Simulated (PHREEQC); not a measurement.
4.6 g of hydrous ferric oxide (600 m²/g; 0.2 weak and 0.005 strong sites per Fe, Dzombak-Morel constants, diffuse double layer) in 1 kg of water with 0.3 mol/kgw of an inert sodium salt and 0.014 mmol/kgw NaH2PO4, 6.1 mmol/kgw CuCl2 and 0.032 mmol/kgw NaF, at 25 °C; the pH is set by adding NaOH or the inert anion's acid. O2 is buffered at 0.21 atm. CO2 from the air is kept out. No solid was allowed to form.

Model: ion-association model, wateq4f.dat, run in PHREEQC.

```csv
pH,P sorbed (%),Cu sorbed (%),F sorbed (%),surface charge σ (C/m²)
4,100.0,8.6,94.4,0.349
4.38,100.0,24.3,93.8,0.333
4.75,100.0,53.3,92.2,0.313
5.12,100.0,79.5,90.0,0.294
5.5,100.0,93.1,87.7,0.272
5.88,100.0,97.9,85.4,0.248
6.25,100.0,99.3,82.6,0.224
6.62,100.0,99.7,78.4,0.201
7,100.0,99.9,71.7,0.178
7.38,100.0,99.9,61.2,0.153
7.75,100.0,99.8,47.5,0.129
8.12,100.0,99.5,32.4,0.107
8.5,100.0,98.8,19.0,0.087
8.88,99.9,97.1,9.9,0.068
9.25,99.8,94.1,4.9,0.049
9.62,99.1,90.3,2.3,0.028
10,96.5,85.8,1.0,0.007
```

Along this series the solution becomes supersaturated in solids that the run did not let form, among them Tenorite, Atacamite. H3PO4, which wateq4f.dat lacks, is added to it with the constant of phreeqc.dat. The database has no phosphate complexes of Cu. The database's constant for dissolved Cu(OH)2 is higher than later reviews accept.
